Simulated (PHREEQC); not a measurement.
PHREEQC input (ion-association model, wateq4f.dat):

```
SOLUTION_MASTER_SPECIES
  An  An-  0  An  62.0  # stands for a non-complexing anion
SOLUTION_SPECIES
  An- = An-
    -log_k 0
    -gamma 3.0 0
  PO4-3 + 3H+ = H3PO4  # constants of phreeqc.dat
    -log_k 21.721
    -delta_h -10.1 kJ
PHASES
  Fix_H+
    H+ = H+
    -log_k 0
SOLUTION 1
  temp 25
  units mmol/kgw
  pH 7 charge
  Cl 0.104
  Pb 0.052
  P 0.38
  Na 100.38
  An 100
END
SELECTED_OUTPUT 1
  -reset false
  -pH true
  -pe true
  -ionic_strength true
  -water true
  -totals Cl Na P Pb
  -molalities Hfo_wOH Hfo_wOH2+ Hfo_wO- Hfo_sOH Hfo_sOH2+ Hfo_sO- Hfo_sOPb+ Hfo_wOPb+ Hfo_wH2PO4 Hfo_wHPO4-
    Hfo_wPO4-2
  -saturation_indices Litharge Cotunnite Laurionite Clpyromorphite Hxypyromorphite Halite
USER_PUNCH 1
  -headings sigma psi
  10 PUNCH EDL("sigma", "Hfo"), EDL("psi", "Hfo")
PRINT
  -reset false
USE solution 1
SURFACE 1
  Hfo_wOH 0.000269663 600 0.12
  Hfo_sOH 6.74157e-06
EQUILIBRIUM_PHASES 1
  Fix_H+ -4 HAn 10
    -force_equality true
  O2(g) -0.68 10
END
# ... the last block is repeated for the other 16 points of pH, with NaOH or the acid as the point needs
```

Selected output (columns that matter, 12 of 17 rows; pH added in front):

```
pH	mu	Na	P	Pb	m_Hfo_wOH	m_Hfo_wOH2+	m_Hfo_wO-	si_Litharge	si_Cotunnite	si_Clpyromorphite	si_Hxypyromorphite	si_Halite	sigma	psi
4	0.10065	0.10038	0.00013314	4.6614e-05	4.1646e-08	2.2761e-05	1.7457e-12	-9.4834	-8.1925	9.9069	-3.6342	-6.7873	0.025299	0.032677
4.5	0.10056	0.10038	0.00013901	4.538e-05	1.1638e-07	2.8507e-05	1.0885e-11	-8.495	-8.2041	12.911	-0.13	-6.7872	0.01779	0.023718
5.5	0.1005	0.10038	0.00016427	3.8489e-05	7.2536e-07	4.6433e-05	2.5958e-10	-6.5676	-8.2766	18.719	6.6781	-6.7872	-0.00069696	-0.0009628
6	0.10045	0.10038	0.00018669	1.6537e-05	1.5081e-06	4.6123e-05	1.1296e-09	-5.9372	-8.6458	19.925	8.3834	-6.787	-0.0084394	-0.011565
7	0.10058	0.10048	0.00022305	2.1852e-07	8.3718e-06	5.9279e-05	2.7086e-08	-5.8508	-10.559	15.62	5.0781	-6.7866	-0.025689	-0.033132
7.5	0.10072	0.10057	0.00024186	2.3951e-08	2.1728e-05	6.4393e-05	1.6795e-07	-5.8849	-11.594	12.491	2.45	-6.7863	-0.032323	-0.040334
8.5	0.10096	0.10073	0.00029565	1.1689e-09	9.2671e-05	4.2784e-05	4.5984e-06	-5.7071	-13.416	6.8768	-2.1645	-6.7858	-0.04419	-0.051722
9	0.10106	0.1008	0.00032298	6.7127e-10	0.00012803	2.3101e-05	1.6254e-05	-5.4394	-14.148	4.8483	-3.693	-6.7856	-0.050597	-0.057164
10	0.10133	0.10103	0.00036645	1.1948e-09	0.00012254	4.0845e-06	8.4225e-05	-4.6869	-15.396	1.7656	-5.7756	-6.7848	-0.072686	-0.072931
10.5	0.10168	0.10136	0.00037662	2.9633e-09	9.8034e-05	1.8169e-06	0.00012118	-4.3352	-16.045	0.0198	-7.0213	-6.7837	-0.099141	-0.08743
11.5	0.1058	0.10528	0.00037987	1.9003e-07	4.2088e-05	2.2278e-07	0.00018216	-3.4256	-17.138	-2.8767	-8.9162	-6.7701	-0.17472	-0.11439
12	0.11528	0.11455	0.00037998	5.2393e-06	2.1291e-05	4.9859e-08	0.00020828	-2.8272	-17.547	-4.1305	-9.6664	-6.74	-0.21645	-0.12302
```

Along this series the solution becomes supersaturated in solids that the run did not let form, among them Clpyromorphite, Hxypyromorphite. H3PO4, which wateq4f.dat lacks, is added to it with the constant of phreeqc.dat. The database has no phosphate complexes of Pb.
